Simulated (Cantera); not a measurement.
## Reactions in the system Cl-N-O-Si

Source: NASA polynomial tables (part measured, part estimated), evaluated in Cantera. Values are per mole of reaction as written; species without (g) are pure solids or liquids, kept so even where they would boil at 1 bar.

4 SiCl2(g) + O2(g) + 4 N(g) = 8 Cl(g) + 2 Si2N2O

| T (K) | ΔH° (kJ) | ΔS° (J/K) | ΔG° (kJ) | log10 K |
|---|---|---|---|---|
| 300 | -2140.8 | -530.1 | -1981.8 | 345.05 |
| 1000 | -2105.2 | -476.9 | -1628.3 | 85.05 |
| 1100 | -2098.3 | -470.3 | -1580.9 | 75.07 |
| 1200 | -2091.2 | -464.2 | -1534.2 | 66.78 |
| 1300 | -2084.0 | -458.4 | -1488.1 | 59.79 |
| 1400 | -2076.6 | -452.9 | -1442.5 | 53.82 |
| 1500 | -2069.0 | -447.6 | -1397.5 | 48.66 |
| 1600 | -2061.2 | -442.6 | -1353.0 | 44.17 |
| 1700 | -2053.2 | -437.8 | -1309.0 | 40.22 |
| 1800 | -2045.1 | -433.1 | -1265.4 | 36.72 |

Si2N2O + O(g) = 2 Si + 2 NO(g)

| T (K) | ΔH° (kJ) | ΔS° (J/K) | ΔG° (kJ) | log10 K | condensed phases |
|---|---|---|---|---|---|
| 300 | 880.9 | 252.1 | 805.2 | -140.20 | Si2N2O(s), Si(s) |
| 1000 | 871.2 | 238.4 | 632.8 | -33.05 | Si2N2O(s), Si(s) |
| 1100 | 869.4 | 236.6 | 609.1 | -28.92 | Si2N2O(s), Si(s) |
| 1200 | 867.5 | 235.0 | 585.5 | -25.48 | Si2N2O(s), Si(s) |
| 1300 | 865.5 | 233.4 | 562.1 | -22.58 | Si2N2O(s), Si(s) |
| 1400 | 863.6 | 232.0 | 538.8 | -20.10 | Si2N2O(s), Si(s) |
| 1500 | 861.6 | 230.7 | 515.7 | -17.96 | Si2N2O(s), Si(s) |
| 1600 | 859.6 | 229.4 | 492.7 | -16.08 | Si2N2O(s), Si(s) |
| 1700 | 958.0 | 287.5 | 469.2 | -14.42 | Si2N2O(s), Si(l) |
| 1800 | 955.5 | 286.1 | 440.5 | -12.78 | Si2N2O(s), Si(l) |
